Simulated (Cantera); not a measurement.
A perfectly stirred reactor is fed with C2H4 : O2 : N2 = 0.0083 : 0.049 : 1 (molar parts), at 760 Torr; it is held at 923 K, and followed from long to short residence time.

Detailed kinetics in Cantera: GRI-Mech 3.0 (53 species, 325 reactions). GRI-Mech 3.0 was tuned for natural gas; its chemistry of ethylene as a main component is partial and can be far from experiment. The temperature is held fixed by assumption; the heat of reaction is taken as removed at once.

### Question
What does this change do: O2 0.049 to 0.011 parts?

### Answer
| quantity | before | after |
|---|---|---|
| x(C2H4) at τ = 1.80 s | 0.000892 | 0.00280 |
| x(O2) at τ = 1.80 s | 0.0288 | 0.00121 |
| x(C2H6) at τ = 1.80 s | 3.74e-7 | 5.73e-5 |
| x(H) at τ = 1.80 s | 9.83e-8 | 1.67e-7 |
| x(NO) at τ = 1.80 s | 1.31e-12 | 2.74e-12 |
| x(C2H4) at τ = 15.0 ms | 0.00769 | 0.00814 |
| x(O2) at τ = 15.0 ms | 0.0461 | 0.0108 |
| x(C2H6) at τ = 15.0 ms | 1.32e-7 | <1e-12 |
| x(H) at τ = 15.0 ms | 3.55e-8 | <1e-12 |
| x(NO) at τ = 15.0 ms | <1e-12 | <1e-12 |
